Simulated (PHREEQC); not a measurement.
PHREEQC input (ion-association model, phreeqc.dat):

```
SOLUTION 1
  temp 25
  units mmol/kgw
  pH 7 charge
  F 2.8
  C(4) 0.19
  Na 0.19
END
```

Output (species under 1e-12 mol/kgw left out):

```
Initial solution 1.

-----------------------------Solution composition------------------------------

	Elements           Molality       Moles

	C(4)              1.900e-04   1.900e-04
	F                 2.800e-03   2.800e-03
	Na                1.900e-04   1.900e-04

----------------------------Description of solution----------------------------

                                       pH  =   3.020      Charge balance
                                       pe  =   4.000
    Specific Conductance (µS/cm,  25°C)  = 408
                        Density (g/cm³)  =   0.99709
                               Volume (L)  =   1.00299
                        Activity of water  =   1.000
                 Ionic strength (mol/kgw)  =   1.180e-03
                       Mass of water (kg)  =   1.000e+00
                 Total alkalinity (eq/kg)  =  -2.610e-03
                       Total CO2 (mol/kg)  =   1.900e-04
                       Temperature (°C)  =  25.00
                  Electrical balance (eq)  =  -1.289e-17
 Percent error, 100*(Cat-|An|)/(Cat+|An|)  =  -0.00
                               Iterations  =   8
                                  Total H  = 1.110150e+02
                                  Total O  = 5.550660e+01

----------------------------Distribution of species----------------------------

                                               Log       Log       Log    mole V
   Species          Molality    Activity  Molality  Activity     Gamma  cm³/mol

   H+              9.897e-04   9.541e-04    -3.004    -3.020    -0.016      0.00
   OH-             1.103e-11   1.061e-11   -10.958   -10.974    -0.017     -4.10
   H2O             5.551e+01   9.999e-01     1.744    -0.000     0.000     18.07
C(4)          1.900e-04
   CO2             1.899e-04   1.900e-04    -3.721    -3.721     0.000     34.43
   HCO3-           9.197e-08   8.854e-08    -7.036    -7.053    -0.017     24.69
   (CO2)2          6.622e-10   6.623e-10    -9.179    -9.179     0.000     68.87
   NaHCO3          9.096e-12   9.099e-12   -11.041   -11.041     0.000      1.80
F             2.800e-03
   HF              1.613e-03   1.614e-03    -2.792    -2.792     0.000     12.50
   F-              1.172e-03   1.128e-03    -2.931    -2.948    -0.017     -1.31
   HF2-            7.256e-06   6.981e-06    -5.139    -5.156    -0.017     22.06
   NaF             1.185e-07   1.186e-07    -6.926    -6.926     0.000      7.26
Na            1.900e-04
   Na+             1.899e-04   1.827e-04    -3.722    -3.738    -0.017     -1.47
   NaF             1.185e-07   1.186e-07    -6.926    -6.926     0.000      7.26
   NaHCO3          9.096e-12   9.099e-12   -11.041   -11.041     0.000      1.80

------------------------------Saturation indices-------------------------------

  Phase               SI** log IAP   log K(298 K,   1 atm)

  CO2(g)           -2.25     -3.72   -1.47  CO2
  H2(g)           -14.09    -17.19   -3.10  H2
  H2O(g)           -1.50     -0.00    1.50  H2O
  O2(g)           -55.11    -58.00   -2.89  O2

**For a gas, SI = log10(fugacity). Fugacity = pressure * phi / 1 atm.
  For ideal gases, phi = 1.
```

Precipitation was switched off in this run. Species that the database lacks are ignored. Rows of some solids may be left out of the saturation table. The pe isn't typed and stays at its default of 4, so the indices of metals, sulfur and redox gases mean little.
